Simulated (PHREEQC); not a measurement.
0.022 g of hydrous ferric oxide (600 m²/g; 0.2 weak and 0.005 strong sites per Fe, Dzombak-Morel constants, diffuse double layer) in 1 kg of water with 0.01 mol/kgw of an inert sodium salt and 0.00058 mmol/kgw NaF and 0.016 mmol/kgw PbCl2, at 25 °C; the pH is set by adding NaOH or the inert anion's acid. Oxygen is held at 0.21 atm. CO2 from the air is kept out. Nothing may precipitate in this run.

The numbers come from PHREEQC with the ion-association model, wateq4f.dat.

| pH | F sorbed (%) | Pb sorbed (%) | surface charge σ (C/m²) |
|---|---|---|---|
| 4 | 61.7 | 4.5 | 0.216 |
| 4.67 | 46.3 | 7.6 | 0.145 |
| 5.33 | 26.5 | 11.2 | 0.091 |
| 6.67 | (withheld) | (withheld) | 0.043 |
| 7.33 | 1.8 | 95.8 | (withheld) |
| 8 | 0.5 | 99.4 | 0.013 |
| 8.67 | 0.1 | 99.9 | (withheld) |
| 9.33 | 0.0 | 100.0 | -0.006 |
| 10.67 | 0.0 | 99.9 | (withheld) |
| 11.33 | 0.0 | 99.6 | -0.065 |
| 12 | 0.0 | 85.8 | -0.127 |

Task: Complete the blanks.

Result: 
- 6.67, F sorbed (%): 5.4
- 6.67, Pb sorbed (%): 76.5
- 7.33, surface charge σ (C/m²): 0.027
- 8.67, surface charge σ (C/m²): 0.003
- 10.67, surface charge σ (C/m²): -0.035
